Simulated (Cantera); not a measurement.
Cantera run:

```python
import numpy as np
import cantera as ct

gas_names = """
    C CN CO CO2 C2 CCN CNC C2N2 C2O C3 C3O2 C4 C4N2 C5 N NCO NO NO2 NO3 N2 N2O O O2 O3 Si SiC SiC2 SiN
    SiO SiO2 Si2 Si2C Si2N Si3
""".split()
cond_names = """
    C(gr) Si(cr) Si(L) SiC(b) SiO2(Lqz) SiO2(hqz) SiO2(L) Si2N2O(s) Si3N4(a)
""".split()


def load(file, names, dense=False):
    # The tables refer to 1 bar. Condensed volumes are neglected.
    table = {s.name: s for s in ct.Species.list_from_file(file)}
    out = []
    for n in names:
        d = dict(table[n].input_data)
        d["thermo"] = dict(d["thermo"], **{"reference-pressure": 1e5})
        if dense:
            d["equation-of-state"] = {"model": "constant-volume", "density": "1e6 g/cm^3"}
        out.append(ct.Species.from_dict(d))
    return out


gas = ct.Solution(thermo="ideal-gas", species=load("nasa_gas.yaml", gas_names))
cond = {s.name: ct.Solution(thermo="fixed-stoichiometry", species=[s], name=s.name)
        for s in load("nasa_condensed.yaml", cond_names, dense=True)}
atoms = {
    'SiC': {'Si': 1, 'C': 1},
    'CO2': {'C': 1, 'O': 2},
    'N2': {'N': 2},
}
top_T = {'C(gr)': 4500, 'SiC(b)': 3050, 'Si2N2O(s)': 2100, 'Si3N4(a)': 2400}  # K; cautious upper limits of use, not melting points


def equilibrate(T, P, feed):
    n = {}
    for name, mol in feed.items():
        for a, k in atoms[name].items():
            n[a] = n.get(a, 0.0) + k * mol
    gas.TPX = T, P, n
    mass = sum(n.values()) * gas.mean_molecular_weight
    gas.equilibrate("TP")
    valid = [c for c in cond.values() if c.min_temp <= T <= top_T.get(c.name, c.max_temp)]
    mix = ct.Mixture([(gas, mass / gas.mean_molecular_weight)] + [(c, 0.0) for c in valid])
    mix.T, mix.P = T, P
    mix.equilibrate("TP", solver="vcs", rtol=1e-11, max_steps=5000)
    return mix


results = []
feed = {'SiC': 1, 'CO2': 0.055, 'N2': 3.3}  # mol
T = 2098  # K
P = 13332.2  # Pa
mix = equilibrate(T, P, feed)
results.append((T, P, feed, dict(zip(mix.species_names, mix.species_moles))))
x = sorted(zip(gas.X, gas.species_names), reverse=True)
print(f"T = {T:g} K  P = {P:g} Pa  gas = {mix.phase_moles(0):.4g} mol")
print("   x: " + "  ".join(f"{s} {v:.3e}" for v, s in x if v > 1e-05))
print("   condensed (mol): " + ("  ".join(f"{mix.phase(i).name} {mix.phase_moles(i):.4g}"
      for i in range(1, mix.n_phases) if mix.phase_moles(i) > 1e-12) or "none"))
```

Result:

```
T = 2098 K  P = 13332.2 Pa  gas = 3.412 mol
   x: N2 9.673e-01  CO 2.442e-02  SiO 7.822e-03  Si 3.993e-04  SiN 2.988e-05  Si2C 1.621e-05  Si2N 1.465e-05
   condensed (mol): SiC(b) 0.9716
```

Equilibrium computed with Cantera from the NASA thermochemical tables; the gas is ideal and each condensed phase is pure. The tables' values for SiN are old estimates; treat these amounts as uncertain.
